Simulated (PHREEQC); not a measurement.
Part of a PHREEQC output (ion-association model, phreeqc.dat) (species under 1e-09 mol/kgw left out):

```
Initial solution 1.

-----------------------------Solution composition------------------------------

	Elements           Molality       Moles

	Li                5.200e-03   5.200e-03
	Na                1.160e-03   1.160e-03
	S(6)              7.618e-02   7.618e-02

----------------------------Description of solution----------------------------

                                       pH  =   1.174      Charge balance
                                       pe  =   4.000
    Specific Conductance (µS/cm,  50°C)  = 45259
                        Density (g/cm³)  =   0.99265
                               Volume (L)  =   1.01499
                        Activity of water  =   0.997
                 Ionic strength (mol/kgw)  =   9.972e-02
                       Mass of water (kg)  =   1.000e+00
                 Total alkalinity (eq/kg)  =  -1.460e-01
                       Temperature (°C)  =  50.00
                  Electrical balance (eq)  =  -8.364e-13
 Percent error, 100*(Cat-|An|)/(Cat+|An|)  =  -0.00
                               Iterations  =   9
                                  Total H  = 1.111584e+02
                                  Total O  = 5.581094e+01

----------------------------Distribution of species----------------------------

                                               Log       Log       Log    mole V
   Species          Molality    Activity  Molality  Activity     Gamma  cm³/mol

   H+              8.171e-02   6.692e-02    -1.088    -1.174    -0.087      0.00
   H2O             5.551e+01   9.972e-01     1.744    -0.001     0.000     18.23
Li            5.200e-03
   Li+             5.105e-03   4.022e-03    -2.292    -2.396    -0.104     -1.67
   LiSO4-          9.533e-05   7.389e-05    -4.021    -4.131    -0.111     (0)
Na            1.160e-03
   Na+             1.132e-03   8.791e-04    -2.946    -3.056    -0.110     -0.16
   NaSO4-          2.750e-05   2.146e-05    -4.561    -4.668    -0.108     15.11
S(6)          7.618e-02
   HSO4-           6.429e-02   4.964e-02    -1.192    -1.304    -0.112     41.59
   SO4-2           1.177e-02   4.209e-03    -1.929    -2.376    -0.447     17.42
   LiSO4-          9.533e-05   7.389e-05    -4.021    -4.131    -0.111     (0)
   NaSO4-          2.750e-05   2.146e-05    -4.561    -4.668    -0.108     15.11

------------------------------Saturation indices-------------------------------

  Phase               SI** log IAP   log K(323 K,   1 atm)

  H2(g)           -10.46    -13.60   -3.14  H2
  H2O(g)           -0.92     -0.00    0.92  H2O
  O2(g)           -54.71    -57.74   -3.03  O2

**For a gas, SI = log10(fugacity). Fugacity = pressure * phi / 1 atm.
  For ideal gases, phi = 1.
```

Question: What share of the S does its main species hold, and what mean charge does dissolved S carry?

Answer: HSO4- holds 84 % of the S; over all its species the charge per S is -1.15.

Precipitation was switched off in this run. Away from 25 °C the constants follow the database's enthalpies or fits; those with neither stay at their 25 °C values. Rows of some solids may be left out of the saturation table. The pe isn't typed and stays at its default of 4, so the indices of metals, sulfur and redox gases mean little. Solids whose constants lack an enthalpy keep their 25 °C log K in the table.
